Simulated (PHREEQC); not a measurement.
Cooling-tower water (model solution)

Model water analysis in mg/L, 40 °C, pH 7.57, pe -0.1:

```tsv
constituent	mg/L
Na	459
K	0.193
Ca	136
Mg	45.1
Cl	631
S(6) as SO4	191
Alkalinity as HCO3	598
N(-3) as NH4	0.174
Si as SiO2	0.373
Sr	0.693
```

Na is adjusted to close the charge balance.
Valence states are taken as typed.

Model: ion-association model, wateq4f.dat, run in PHREEQC.

### Question
Give the saturation index SI = log(IAP/K) of Epsomite (MgSO4:7H2O), SiO2(a) (SiO2), Brucite (Mg(OH)2), Chalcedony (SiO2), Halite (NaCl), Gypsum (CaSO4:2H2O), before anything precipitates. Which could form?

### Answer
Epsomite -4.20; SiO2(a) -2.61; Brucite -3.85; Chalcedony -1.82; Halite -5.20; Gypsum -1.38. All of them are undersaturated. (pH 7.57.)

Away from 25 °C the constants follow the database's enthalpies or fits; those with neither stay at their 25 °C values.

A positive SI says that a solid can form, not how fast.
